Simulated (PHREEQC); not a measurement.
PHREEQC input (Pitzer model, pitzer.dat):

```
SOLUTION 1
  temp 35
  units mol/kgw
  pH 7 charge
  Cl 1.2567
  Na 0.93
  Ca 0.16
  Li 0.0067
END
```

Output (species under 1e-10 mol/kgw left out):

```
Initial solution 1.

-----------------------------Solution composition------------------------------

	Elements           Molality       Moles

	Ca                1.600e-01   1.600e-01
	Cl                1.257e+00   1.257e+00
	Li                6.700e-03   6.700e-03
	Na                9.300e-01   9.300e-01

----------------------------Description of solution----------------------------

                                       pH  =   6.634      Charge balance
                                       pe  =   4.000
    Specific Conductance (µS/cm,  35°C)  = 110016
                        Density (g/cm³)  =   1.04320
                               Volume (L)  =   1.02798
                        Activity of water  =   0.960
                 Ionic strength (mol/kgw)  =   1.417e+00
                       Mass of water (kg)  =   1.000e+00
                 Total alkalinity (eq/kg)  =   1.182e-16
                       Temperature (°C)  =  35.00
                  Electrical balance (eq)  =  -2.659e-15
 Percent error, 100*(Cat-|An|)/(Cat+|An|)  =  -0.00
                               Iterations  =   6
                         Gamma iterations  =   4
                      Osmotic coefficient  =   0.95601
                         Density of water  =   0.99403
                                  Total H  = 1.110124e+02
                                  Total O  = 5.550622e+01

----------------------------Distribution of species----------------------------

                                                    MacInnes  MacInnes
                                MacInnes       Log       Log       Log    mole V
   Species          Molality    Activity  Molality  Activity     Gamma  cm³/mol

   OH-             2.292e-07   8.655e-08    -6.640    -7.063    -0.423     -1.10
   H+              2.292e-07   2.320e-07    -6.640    -6.634     0.005      0.00
   H2O             5.551e+01   9.603e-01     1.744    -0.018     0.000     18.12
Ca            1.600e-01
   Ca+2            1.600e-01   4.326e-02    -0.796    -1.364    -0.568    -16.00
Cl            1.257e+00
   Cl-             1.257e+00   7.412e-01     0.099    -0.130    -0.229     19.34
Li            6.700e-03
   Li+             6.700e-03   5.879e-03    -2.174    -2.231    -0.057     -0.59
Na            9.300e-01
   Na+             9.300e-01   6.964e-01    -0.032    -0.157    -0.126      0.24

------------------------------Saturation indices-------------------------------

  Phase               SI** log IAP   log K(308 K,   1 atm)

  H2O(g)           -1.27     -0.02    1.26  H2O
  Halite           -1.89     -0.29    1.60  NaCl
  Portlandite     -10.30    -15.49   -5.19  Ca(OH)2

**For a gas, SI = log10(fugacity). Fugacity = pressure * phi / 1 atm.
  For ideal gases, phi = 1.
```

No solid was allowed to form. Species that the database lacks are ignored. Rows of some solids may be left out of the saturation table. The pe isn't typed and stays at its default of 4, so the indices of metals, sulfur and redox gases mean little. Solids whose constants lack an enthalpy keep their 25 °C log K in the table.
